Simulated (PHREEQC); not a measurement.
Part of a PHREEQC output (ion-association model, phreeqc.dat) (species under 1e-09 mol/kgw left out):

```
Initial solution 1.

-----------------------------Solution composition------------------------------

	Elements           Molality       Moles

	Br                1.400e-05   1.400e-05
	Ca                6.030e-03   6.030e-03
	Cl                9.896e-03   9.896e-03  Charge balance
	Cu(2)             1.790e-05   1.790e-05
	K                 1.330e-02   1.330e-02
	Li                5.790e-05   5.790e-05
	Mg                5.380e-03   5.380e-03
	Na                4.730e-03   4.730e-03
	S(6)              1.790e-02   1.790e-02
	Sr                1.650e-04   1.650e-04
	Zn                2.170e-04   2.170e-04

----------------------------Description of solution----------------------------

                                       pH  =   2.660
                                       pe  =  11.600
    Specific Conductance (µS/cm,  25°C)  = 4626
                        Density (g/cm³)  =   0.99972
                               Volume (L)  =   1.00339
                        Activity of water  =   0.999
                 Ionic strength (mol/kgw)  =   5.558e-02
                       Mass of water (kg)  =   1.000e+00
                 Total alkalinity (eq/kg)  =  -4.003e-03
                       Temperature (°C)  =  25.00
                  Electrical balance (eq)  =  -6.446e-11
 Percent error, 100*(Cat-|An|)/(Cat+|An|)  =  -0.00
                               Iterations  =   8
                                  Total H  = 1.110164e+02
                                  Total O  = 5.557782e+01

----------------------------Distribution of species----------------------------

                                               Log       Log       Log    mole V
   Species          Molality    Activity  Molality  Activity     Gamma  cm³/mol

   H+              2.575e-03   2.188e-03    -2.589    -2.660    -0.071      0.00
   H2O             5.551e+01   9.991e-01     1.744    -0.000     0.000     18.07
Br            1.400e-05
   Br-             1.400e-05   1.118e-05    -4.854    -4.951    -0.098     24.75
Ca            6.030e-03
   Ca+2            4.190e-03   1.926e-03    -2.378    -2.715    -0.338    -17.59
   CaSO4           1.808e-03   1.831e-03    -2.743    -2.737     0.006      7.50
   CaHSO4+         3.230e-05   2.633e-05    -4.491    -4.580    -0.089     (0)
Cl            9.896e-03
   Cl-             9.895e-03   7.989e-03    -2.005    -2.098    -0.093     18.26
   ZnCl+           1.597e-06   1.293e-06    -5.797    -5.888    -0.092    -13.96
   CuCl+           1.470e-07   1.190e-07    -6.833    -6.924    -0.092      0.85
   ZnCl2           1.068e-08   1.082e-08    -7.972    -7.966     0.006    102.03
Cu(2)         1.790e-05
   Cu+2            1.179e-05   5.535e-06    -4.929    -5.257    -0.328    -26.10
   CuSO4           5.964e-06   6.041e-06    -5.224    -5.219     0.006     13.09
   CuCl+           1.470e-07   1.190e-07    -6.833    -6.924    -0.092      0.85
K             1.330e-02
   K+              1.283e-02   1.034e-02    -1.892    -1.986    -0.094      9.18
   KSO4-           4.720e-04   3.883e-04    -3.326    -3.411    -0.085     34.30
Li            5.790e-05
   Li+             5.657e-05   4.682e-05    -4.247    -4.330    -0.082     -1.22
   LiSO4-          1.334e-06   1.093e-06    -5.875    -5.962    -0.087     (0)
Mg            5.380e-03
   Mg+2            3.397e-03   1.603e-03    -2.469    -2.795    -0.326    -21.29
   MgSO4           1.983e-03   2.009e-03    -2.703    -2.697     0.006      5.84
Na            4.730e-03
   Na+             4.607e-03   3.772e-03    -2.337    -2.423    -0.087     -1.20
   NaSO4-          1.229e-04   1.011e-04    -3.911    -3.995    -0.085     15.56
S(6)          1.790e-02
   SO4-2           1.194e-02   5.345e-03    -1.923    -2.272    -0.349     15.28
   MgSO4           1.983e-03   2.009e-03    -2.703    -2.697     0.006      5.84
   CaSO4           1.808e-03   1.831e-03    -2.743    -2.737     0.006      7.50
   HSO4-           1.395e-03   1.137e-03    -2.855    -2.944    -0.089     40.46
   KSO4-           4.720e-04   3.883e-04    -3.326    -3.411    -0.085     34.30
   NaSO4-          1.229e-04   1.011e-04    -3.911    -3.995    -0.085     15.56
   ZnSO4           7.439e-05   7.534e-05    -4.129    -4.123     0.006     21.71
   SrSO4           5.319e-05   5.388e-05    -4.274    -4.269     0.006     24.24
   CaHSO4+         3.230e-05   2.633e-05    -4.491    -4.580    -0.089     (0)
   Zn(SO4)2-2      7.417e-06   3.274e-06    -5.130    -5.485    -0.355    -11.96
   CuSO4           5.964e-06   6.041e-06    -5.224    -5.219     0.006     13.09
   LiSO4-          1.334e-06   1.093e-06    -5.875    -5.962    -0.087     (0)
Sr            1.650e-04
   Sr+2            1.118e-04   5.169e-05    -3.952    -4.287    -0.335    -17.27
   SrSO4           5.319e-05   5.388e-05    -4.274    -4.269     0.006     24.24
Zn            2.170e-04
   Zn+2            1.336e-04   6.013e-05    -3.874    -4.221    -0.347    -24.83
   ZnSO4           7.439e-05   7.534e-05    -4.129    -4.123     0.006     21.71
   Zn(SO4)2-2      7.417e-06   3.274e-06    -5.130    -5.485    -0.355    -11.96
   ZnCl+           1.597e-06   1.293e-06    -5.797    -5.888    -0.092    -13.96
   ZnCl2           1.068e-08   1.082e-08    -7.972    -7.966     0.006    102.03

------------------------------Saturation indices-------------------------------

  Phase               SI** log IAP   log K(298 K,   1 atm)

  Celestite         0.10     -6.56   -6.66  SrSO4
  Gypsum           -0.41     -4.99   -4.58  CaSO4:2H2O
  H2(g)           -28.57    -31.67   -3.10  H2
  H2O(g)           -1.50     -0.00    1.50  H2O
  Halite           -6.09     -4.52    1.57  NaCl
  O2(g)           -26.15    -29.04   -2.89  O2
  Sylvite          -4.98     -4.08    0.90  KCl
  Zn(OH)2(e)      -10.40      1.10   11.50  Zn(OH)2

**For a gas, SI = log10(fugacity). Fugacity = pressure * phi / 1 atm.
  For ideal gases, phi = 1.
```

**Question.** What share of the K does its main species hold, and what mean charge does dissolved K carry?

**Answer.** K+ holds 96 % of the K; over all its species the charge per K is 0.93.

This is a speciation only: nothing precipitates in the calculation. Saturation is exceeded, for instance for Celestite; the values hold only as long as no solid forms. Rows of some solids may be left out of the saturation table.
